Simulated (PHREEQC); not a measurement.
Part of a PHREEQC output (ion-association model, phreeqc.dat) (species under 1e-09 mol/kgw left out):

```
Initial solution 1.

-----------------------------Solution composition------------------------------

	Elements           Molality       Moles

	Al                1.620e-03   1.620e-03
	Ca                1.380e-02   1.380e-02
	Cl                1.500e-02   1.500e-02
	K                 2.700e-04   2.700e-04
	Mg                1.480e-02   1.480e-02
	Na                2.600e-02   2.600e-02
	S(6)              3.620e-02   3.620e-02
	Sr                8.880e-06   8.880e-06
	Zn                2.240e-03   2.240e-03

----------------------------Description of solution----------------------------

                                       pH  =   3.540
                                       pe  =   8.300
    Specific Conductance (µS/cm,  32°C)  = 6831
                        Density (g/cm³)  =   1.00037
                               Volume (L)  =   1.00535
                        Activity of water  =   0.998
                 Ionic strength (mol/kgw)  =   1.006e-01
                       Mass of water (kg)  =   1.000e+00
                 Total alkalinity (eq/kg)  =  -6.771e-04
                       Temperature (°C)  =  32.00
                  Electrical balance (eq)  =   6.105e-03
 Percent error, 100*(Cat-|An|)/(Cat+|An|)  =   5.01
                               Iterations  =   7
                                  Total H  = 1.110131e+02
                                  Total O  = 5.565102e+01

----------------------------Distribution of species----------------------------

                                               Log       Log       Log    mole V
   Species          Molality    Activity  Molality  Activity     Gamma  cm³/mol

   H+              3.502e-04   2.884e-04    -3.456    -3.540    -0.084      0.00
   H2O             5.551e+01   9.984e-01     1.744    -0.001     0.000     18.11
Al            1.620e-03
   AlSO4+          1.140e-03   8.820e-04    -2.943    -3.055    -0.111     (0)
   Al(SO4)2-       2.812e-04   2.176e-04    -3.551    -3.662    -0.111     (0)
   Al+3            1.940e-04   3.377e-05    -3.712    -4.471    -0.759    -41.52
   AlOH+2          4.769e-06   1.819e-06    -5.322    -5.740    -0.419    -27.33
   Al(OH)2+        1.128e-07   8.864e-08    -6.948    -7.052    -0.105     (0)
   AlHSO4+2        6.575e-08   2.415e-08    -7.182    -7.617    -0.435     (0)
Ca            1.380e-02
   Ca+2            8.991e-03   3.469e-03    -2.046    -2.460    -0.414    -17.35
   CaSO4           4.796e-03   4.908e-03    -2.319    -2.309     0.010      7.74
   CaHSO4+         1.328e-05   1.034e-05    -4.877    -4.985    -0.109     (0)
Cl            1.500e-02
   Cl-             1.497e-02   1.144e-02    -1.825    -1.942    -0.117     18.50
   ZnCl+           2.498e-05   1.915e-05    -4.602    -4.718    -0.115     -7.86
   ZnCl2           2.304e-07   2.358e-07    -6.638    -6.628     0.010     89.60
   ZnCl3-          4.113e-09   3.152e-09    -8.386    -8.501    -0.115     17.07
K             2.700e-04
   K+              2.552e-04   1.943e-04    -3.593    -3.711    -0.118      9.45
   KSO4-           1.480e-05   1.163e-05    -4.830    -4.934    -0.105     34.53
Mg            1.480e-02
   Mg+2            8.087e-03   3.251e-03    -2.092    -2.488    -0.396    -21.35
   MgSO4           6.713e-03   6.870e-03    -2.173    -2.163     0.010      6.08
Na            2.600e-02
   Na+             2.501e-02   1.957e-02    -1.602    -1.708    -0.107     -0.77
   NaSO4-          9.853e-04   7.743e-04    -3.006    -3.111    -0.105     16.11
S(6)          3.620e-02
   SO4-2           2.054e-02   7.558e-03    -1.687    -2.122    -0.434     16.40
   MgSO4           6.713e-03   6.870e-03    -2.173    -2.163     0.010      6.08
   CaSO4           4.796e-03   4.908e-03    -2.319    -2.309     0.010      7.74
   AlSO4+          1.140e-03   8.820e-04    -2.943    -3.055    -0.111     (0)
   NaSO4-          9.853e-04   7.743e-04    -3.006    -3.111    -0.105     16.11
   ZnSO4           8.396e-04   8.593e-04    -3.076    -3.066     0.010     20.70
   HSO4-           3.185e-04   2.480e-04    -3.497    -3.606    -0.109     40.96
   Al(SO4)2-       2.812e-04   2.176e-04    -3.551    -3.662    -0.111     (0)
   Zn(SO4)2-2      1.364e-04   5.008e-05    -3.865    -4.300    -0.435     -6.06
   KSO4-           1.480e-05   1.163e-05    -4.830    -4.934    -0.105     34.53
   CaHSO4+         1.328e-05   1.034e-05    -4.877    -4.985    -0.109     (0)
   SrSO4           3.353e-06   3.431e-06    -5.475    -5.465     0.010     24.47
   AlHSO4+2        6.575e-08   2.415e-08    -7.182    -7.617    -0.435     (0)
Sr            8.880e-06
   Sr+2            5.527e-06   2.148e-06    -5.257    -5.668    -0.410    -17.24
   SrSO4           3.353e-06   3.431e-06    -5.475    -5.465     0.010     24.47
Zn            2.240e-03
   Zn+2            1.239e-03   4.601e-04    -2.907    -3.337    -0.430    -25.08
   ZnSO4           8.396e-04   8.593e-04    -3.076    -3.066     0.010     20.70
   Zn(SO4)2-2      1.364e-04   5.008e-05    -3.865    -4.300    -0.435     -6.06
   ZnCl+           2.498e-05   1.915e-05    -4.602    -4.718    -0.115     -7.86
   ZnCl2           2.304e-07   2.358e-07    -6.638    -6.628     0.010     89.60
   ZnCl3-          4.113e-09   3.152e-09    -8.386    -8.501    -0.115     17.07
   ZnOH+           3.769e-09   2.934e-09    -8.424    -8.533    -0.109     (0)

------------------------------Saturation indices-------------------------------

  Phase               SI** log IAP   log K(305 K,   1 atm)

  Al(OH)3(a)       -4.21      6.15   10.35  Al(OH)3
  Alunite           2.11     -0.13   -2.24  KAl3(SO4)2(OH)6
  Celestite        -1.09     -7.79   -6.70  SrSO4
  Gibbsite         -1.58      6.15    7.73  Al(OH)3
  Gypsum            0.00     -4.58   -4.59  CaSO4:2H2O
  H2(g)           -23.74    -26.86   -3.12  H2
  H2O(g)           -1.33     -0.00    1.33  H2O
  Halite           -5.23     -3.65    1.58  NaCl
  O2(g)           -33.52    -36.46   -2.94  O2
  Sylvite          -6.59     -5.65    0.93  KCl
  Zn(OH)2(e)       -7.76      3.74   11.50  Zn(OH)2

**For a gas, SI = log10(fugacity). Fugacity = pressure * phi / 1 atm.
  For ideal gases, phi = 1.
```

Problem. What share of the Al does its main species hold, and what mean charge does dissolved Al carry?

Solution. AlSO4+ holds 70 % of the Al; over all its species the charge per Al is 0.90.

No solid was allowed to form. Species that the database lacks are ignored. Rows of some solids may be left out of the saturation table. Solids whose constants lack an enthalpy keep their 25 °C log K in the table.
